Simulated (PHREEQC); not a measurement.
PHREEQC input (ion-association model, phreeqc.dat):

```
SOLUTION 1
  temp 20
  units mol/kgw
  pH 7 charge
  C(4) 0.29
  K 0.5894
  P 0.0094
END
```

Output:

```
Initial solution 1.

-----------------------------Solution composition------------------------------

	Elements           Molality       Moles

	C(4)              2.900e-01   2.900e-01
	K                 5.894e-01   5.894e-01
	P                 9.400e-03   9.400e-03

----------------------------Description of solution----------------------------

                                       pH  =  11.116      Charge balance
                                       pe  =   4.000
    Specific Conductance (µS/cm,  20°C)  = 40772
                        Density (g/cm³)  =   1.03376
                               Volume (L)  =   1.00738
                        Activity of water  =   0.985
                 Ionic strength (mol/kgw)  =   8.798e-01
                       Mass of water (kg)  =   1.000e+00
                 Total alkalinity (eq/kg)  =   5.800e-01
                       Total CO2 (mol/kg)  =   2.900e-01
                       Temperature (°C)  =  20.00
                  Electrical balance (eq)  =   4.597e-15
 Percent error, 100*(Cat-|An|)/(Cat+|An|)  =   0.00
                               Iterations  =  10
                                  Total H  = 1.110342e+02
                                  Total O  = 5.641531e+01

----------------------------Distribution of species----------------------------

                                               Log       Log       Log    mole V
   Species          Molality    Activity  Molality  Activity     Gamma  cm³/mol

   OH-             1.489e-03   8.799e-04    -2.827    -3.056    -0.229     -2.56
   H+              1.024e-11   7.663e-12   -10.990   -11.116    -0.126      0.00
   H2O             5.551e+01   9.849e-01     1.744    -0.007     0.000     18.05
C(4)          2.900e-01
   CO3-2           2.754e-01   5.327e-02    -0.560    -1.273    -0.713     -1.80
   HCO3-           1.462e-02   9.693e-03    -1.835    -2.014    -0.178     27.24
   CO2             1.484e-07   1.817e-07    -6.829    -6.741     0.088     34.19
   (CO2)2          4.175e-16   5.113e-16   -15.379   -15.291     0.088     68.37
H(0)          7.142e-34
   H2              3.571e-34   4.373e-34   -33.447   -33.359     0.088     28.61
K             5.894e-01
   K+              5.885e-01   3.584e-01    -0.230    -0.446    -0.215      9.62
   KHPO4-          8.988e-04   5.961e-04    -3.046    -3.225    -0.178     40.23
O(0)          7.891e-28
   O2              3.946e-28   4.832e-28   -27.404   -27.316     0.088     29.98
P             9.400e-03
   HPO4-2          4.774e-03   8.529e-04    -2.321    -3.069    -0.748     10.12
   PO4-3           3.727e-03   4.533e-05    -2.429    -4.344    -1.915    -16.27
   KHPO4-          8.988e-04   5.961e-04    -3.046    -3.225    -0.178     40.23
   H2PO4-          1.633e-07   1.083e-07    -6.787    -6.965    -0.178     35.06
   H3PO4           9.391e-17   1.150e-16   -16.027   -15.939     0.088     47.12

------------------------------Saturation indices-------------------------------

  Phase               SI** log IAP   log K(293 K,   1 atm)

  CO2(g)           -5.33     -6.74   -1.41  CO2
  H2(g)           -30.27    -33.36   -3.09  H2
  H2O(g)           -1.64     -0.01    1.63  H2O
  O2(g)           -24.46    -27.32   -2.85  O2

**For a gas, SI = log10(fugacity). Fugacity = pressure * phi / 1 atm.
  For ideal gases, phi = 1.
```

No solid was allowed to form. Caution: at this ionic strength the ion-association model is outside its range; a Pitzer model would be the better tool where its parameters exist. Species that the database lacks are ignored. Rows of some solids may be left out of the saturation table. The pe isn't typed and stays at its default of 4, so the indices of metals, sulfur and redox gases mean little.
